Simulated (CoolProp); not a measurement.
A single-stage vapour-compression cycle with R1234yf: evaporating at 253.15 K (dew point), condensing at 322.15 K (bubble point), superheat 5 K, subcooling 8 K, compressor efficiency 0.6, no pressure losses. Each further row changes one setting.

Values from CoolProp's reference Helmholtz-energy equation of state, Lemmon 2022.

```csv
case,cooling COP,pressure ratio,discharge temperature (K),refrigerating effect (kJ/kg),volumetric capacity (kJ/m³)
as stated,1.52,8.43,345.1,98.0,832
evaporating temperature 258.15 K,1.73,6.92,343.0,101,1040
condensing temperature 317.15 K,1.73,7.46,339.8,105,893
subcooling 13 K,1.63,8.43,345.1,105,894
superheat 15 K,1.57,8.43,355.7,107,864
compressor efficiency 0.5,1.26,8.43,356.4,98.0,832
```
